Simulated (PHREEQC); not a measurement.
Predominance of Mn at 25 °C: total Mn 1e-05 mol/kgw, C(4) 0.00048, in an inert sodium salt; pH is set by adding NaOH or an inert acid, and the ionic strength runs from 0.0025 to 0.14 mol/kgw over the map. No CO2 enters from the air. The second axis is pe, inside the stability field of water, with full redox equilibrium; C(-4) is shut off. Solids allowed: Rhodochrosite, Pyrochroite, Pyrolusite, Manganite, Hausmannite, Bixbyite. Others were left out.  Each point names the form that holds most of the Mn.

The numbers come from PHREEQC with the ion-association model, wateq4f.dat.

### Question
At pe = 2, how does the predominant form change with pH (grid from 1 to 13, step 1)?

### Answer
Mn+2 at pH 1 to 6; Rhodochrosite (solid) at pH 8 to 9; Hausmannite (solid) at pH 10 to 12; Bixbyite (solid) at pH 13.

### Question
At pe = -8.5, how does the predominant form change with pH (grid from 9 to 13, step 1)?

### Answer
Rhodochrosite (solid) at pH 9 to 11; Pyrochroite (solid) at pH 12 to 13.

Phases and species missing from the database can't appear, and slow reactions may keep a real system off this map.
